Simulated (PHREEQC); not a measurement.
# Ultrapure water in contact with air or piping (model solution)

Model water analysis in mmol/kgw, 20 °C, pH 5.92, pe 9.5: Na 0.00171; K 2.56e-07; Ca 0.00196; Mg 0.000537; Cl 0.00532; S(6) 0.000579; Alkalinity (meq/kgw) 0.000188; Ba 5.91e-06; Br 6.37e-05; F 1.57e-06; Si 4.86e-05; B 1.44e-05.

Valence states are taken as typed.

Equilibrium calculation in PHREEQC: ion-association model, wateq4f.dat.

Each row changes one thing in this solution. No solid was allowed to form.

```csv
case,ionic strength (mol/kgw),CO2 (mol/kgw),HCO3- (mol/kgw),HSO4- (mol/kgw),CO3-2 (mol/kgw),CaHCO3+ (mol/kgw),SI of Quartz (SiO2),SI of Barite (BaSO4)
as made,1.10e-5,4.01e-6,1.39e-6,6.01e-11,4.92e-11,3.14e-11,-3.26,-4.43
pH from 5.92 to 5.5 at the same alkalinity,1.30e-5,2.55e-5,3.36e-6,1.58e-10,4.53e-11,7.59e-11,-3.26,-4.43
F from 1.57e-06 to 7.85e-07 mmol/kgw,1.10e-5,4.01e-6,1.39e-6,6.01e-11,4.92e-11,3.14e-11,-3.26,-4.43
pH from 5.92 to 6.22 at the same alkalinity,1.04e-5,1.13e-6,7.81e-7,3.01e-11,5.52e-11,1.77e-11,-3.26,-4.43
```

Species that the database lacks are ignored. SiF6-2 is the database's only silicon fluoride. Real BF4- forms and hydrolyses slowly; the run takes it at equilibrium.
